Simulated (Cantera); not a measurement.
Input: 1 mol C2F6, 0.039 mol Si, equilibrated at 2400 K and 1.33 mbar.

Cantera equilibrium calculation (NASA polynomials, part measured and part estimated; ideal gas, pure solids and liquids). Candidate condensed phases: C, Si, SiC; 23 gas species. The feed counts by its element totals alone. The tables' values for SiF3 are old estimates; treat these amounts as uncertain. Gases not in the tables: C2F6 and larger saturated fluorocarbons. The numbers say what is thermodynamically allowed, not how fast it happens.

Base state: F 0.780, CF2 0.191, CF 0.0185, SiF4 0.00784, CF4 0.00162, CF3 0.00116, SiF3 0.000102, C3 7.36e-5 (mole fractions); condensed: C(graphite).

### Question
What changes in the equilibrium state with this change: Si from 0.039 to 0.71 mol?

### Answer
| species | before | after |
|---|---|---|
| F | 0.780 | 0.645 |
| SiF4 | 0.00784 | 0.204 |
| CF2 | 0.191 | 0.131 |
| CF | 0.0185 | 0.0153 |
| SiF2 | 2.82e-7 | 1.07e-5 |
| SiF3 | 0.000102 | 0.00322 |
| CF4 | 0.00162 | 0.000757 |
| CF3 | 0.00116 | 0.000654 |
| C(graphite), mol | 0.957 | 1.49 |
The tables' values for SiF3, SiF2 are old estimates; treat these amounts as uncertain.

### Question
What changes in the equilibrium state with this change: 0.0079 mol CH4 added?

### Answer
```
species             before     after
----------------  --------  --------
F                    0.780     0.776
CF2                  0.191     0.189
CF                  0.0185    0.0184
HF                       0   0.00642
SiF4               0.00784   0.00782
CF4                0.00162   0.00158
CF3                0.00116   0.00114
C2F2               1.28e-5   1.27e-5
SiF3              0.000102  0.000102
C                  2.98e-5   2.98e-5
C(graphite), mol     0.957     0.974
```
Further candidate phases: C6H6, C7H8, C8H18.

### Question
What changes in the equilibrium state with this change: temperature from 2400 K to 1148.15 K?

### Answer
```json
[
 {"species": "CF4", "before": "0.00162", "after": "0.974"},
 {"species": "SiF4", "before": "0.00784", "after": "0.0260"},
 {"species": "CF2", "before": "0.191", "after": "1.17e-6"},
 {"species": "F", "before": "0.780", "after": "1.18e-7"},
 {"species": "CF", "before": "0.0185", "after": "<1e-9"},
 {"species": "SiF3", "before": "0.000102", "after": "<1e-9"},
 {"species": "C3", "before": "7.36e-5", "after": "<1e-9"},
 {"species": "C", "before": "2.98e-5", "after": "<1e-9"},
 {"species": "C2F2", "before": "1.28e-5", "after": "<1e-9"},
 {"species": "CF3", "before": "0.00116", "after": "6.02e-7"},
 {"species": "C(graphite), mol", "before": "0.957", "after": "0.539"}
]
```
